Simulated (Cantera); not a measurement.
Ti(NMe2)4 + CH4 + N2 (titanium nitride, carbide and oxide coatings)

A closed system holds: 1 mol Ti(NMe2)4, 0.93 mol CH4, 13 mol N2, at 1800 °C and 100000 Pa.

These are equilibrium values from Cantera (NASA tables, ideal gas, pure condensed phases), not measurements of a reactor. Candidate condensed phases: C, C6H6, C7H8, C8H18, Ti, TiC, TiN; 93 gas species. The feed counts by its element totals alone. TiC: taken at fixed stoichiometry. Rates play no part.

The x(N2) is 0.514, the x(H2) is 0.473 and the x(HCN) is 0.00959. The x(H) comes out as 0.00181 and the x(HNC) comes out as 0.000620. The x(C2H2 (acetylene)) comes out as 0.000580 and the x(CH4) comes out as 7.88e-5. The x(CH3) comes out as 5.90e-6 and the x(NH3) is 4.17e-6. The n(C(graphite)) is 7.60 mol. The n(TiC(s)) is 1.00 mol. The gas amount is 28.88 mol and the log10 activity of Ti(l) (absent) comes out as -3.92.
